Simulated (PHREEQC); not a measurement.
0.32 g of hydrous ferric oxide (600 m²/g; 0.2 weak and 0.005 strong sites per Fe, Dzombak-Morel constants, diffuse double layer) in 1 kg of water with 0.005 mol/kgw of an inert sodium salt and 7.1e-05 mol Na2SO4, 9.3e-07 mol CdCl2 and 0.00082 mol SrCl2, at 25 °C; the pH is set by adding NaOH or the inert anion's acid. O2 is buffered at 0.21 atm. No CO2 enters from the air. No solid was allowed to form.

All values are PHREEQC results (ion-association model, wateq4f.dat), not measurements.

**Question.** Predict S sorbed (%), Cd sorbed (%) at pH = 4, 6.5, 7.5, 8.5, 9.

**Answer.** 
| pH | S sorbed (%) | Cd sorbed (%) |
|---|---|---|
| 4 | 99.9 | 0.0 |
| 6.5 | 50.3 | 76.2 |
| 7.5 | 3.9 | 98.2 |
| 8.5 | 0.1 | 99.7 |
| 9 | 0.0 | 99.9 |

Complexes and solids missing from the database can't appear.
